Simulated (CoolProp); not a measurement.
A single-stage vapour-compression cycle with the fluid: evaporating at 265.15 K (dew point), condensing at 314.15 K (bubble point), superheat 5 K, subcooling 0 K, compressor efficiency 0.6, no pressure losses. The same conditions are run with several fluids, on thermodynamics alone (safety and materials aside).

The numbers come from the reference Helmholtz-energy equation of state of each fluid (R125: Lemmon 2005; R507A: Lemmon 2003; 1-butene: Lemmon 2005; CF3OCH3 (HFE-143m): Akasaka 2012; propane: Lemmon 2009; R236EA: Rui 2013) in CoolProp. Blends and air are pseudo-pure fits.

| fluid | cooling COP | pressure ratio | discharge temperature (K) | refrigerating effect (kJ/kg) | volumetric capacity (kJ/m³) |
|---|---|---|---|---|---|
| R125 | 2.07 | 3.98 | … | 77.2 | 2430 |
| R507A | 2.20 | 3.98 | 338.9 | 101 | 2440 |
| 1-butene | 2.66 | 4.96 | 345.7 | 290 | … |
| CF3OCH3 (HFE-143m) | 2.49 | 4.67 | 339.7 | 137 | 1260 |
| propane | 2.46 | … | 344.5 | 264 | 2090 |
| R236EA | 2.51 | 6.35 | 329.1 | 115 | 438 |

Task: What belongs in the gaps?

Result: 
- R125, discharge temperature (K): 333.9
- 1-butene, volumetric capacity (kJ/m³): 713
- propane, pressure ratio: 3.80
